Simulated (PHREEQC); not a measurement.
## Cooling-tower water: an equilibrium model

Synthetic water in mg/kgw, 25 °C, pH 7.24, pe 8.3: Na 136; K 130; Ca 218; Mg 88.2; Cl 116; S(6) as SO4 975; Alkalinity as HCO3 236; Br 1.03; Sr 2.77; Ba 2.75; Cu(2) 5.24.

Valence states are taken as typed.

All values are PHREEQC results (ion-association model, wateq4f.dat), not measurements.

Precipitation was switched off in this run.

**Question.** What ionic strength, charge-balance error does the model give?

**Answer.** ionic strength 0.0355 mol/kgw; charge-balance error 0.4 %.

**Question.** In which forms is Sr present?

**Answer.** Sr+2 71 %, SrSO4 27 %, SrHCO3+ 2.0 % of the Sr.

Saturation is exceeded, for instance for Barite, Malachite; the values hold only as long as no solid forms. The database's constant for dissolved Cu(OH)2 is higher than later reviews accept.
